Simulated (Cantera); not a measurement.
Input: 1 mol SiC, 4.8 mol N₂O, 410 mol H₂.

These are equilibrium values from Cantera (NASA tables, ideal gas, pure condensed phases), not measurements of a reactor. Candidate condensed phases: C, C₆H₆, C₇H₈, C₈H₁₈, H₂O, Si, SiC, SiO₂, Si₂N₂O, Si₃N₄; 151 gas species. The tables hold silica as quartz up to 1696 K and as liquid above; real silica turns to tridymite and cristobalite and melts near 1996 K. Rates play no part.

Stable condensed phases, one row left out:

```
T in K \ P in Pa
            0.10    0.50     2.5      13      63     320    1600    7900   40000  200000 1000000
   1800        A       A       A       A       A       A       A       A       B       B       B
   1775        A       A       A       A       A       A       A       A       B       B       B
   1750        A       A       A       A       A       A       A       B       B       B       B
   1725        A       A       A       A       A       A       A       B       B       B       B
   1675        A       A       A       A       A       A       B       B       B       B       B
   1650        A       A       A       A       A       A       B       B       B       B       B
   1625        A       A       A       A       A       B       B       B       B       B       B
   1600        A       A       A       A       A       B       B       B       B       B       B
   1575        A       A       A       A       A       B       B       B       B       B       B
   1550        A       A       A       A       B       B       B       B       B       B       B
   1525        A       A       A       A       B       B       B       B       B       B       B
```

A: gas only; B: SiO₂.

Problem. Give the row for 1700 K.

Solution. 0.10: gas only; 0.50: gas only; 2.5: gas only; 13: gas only; 63: gas only; 320: gas only; 1600: gas only; 7900: SiO₂; 40000: SiO₂; 200000: SiO₂; 1000000: SiO₂.
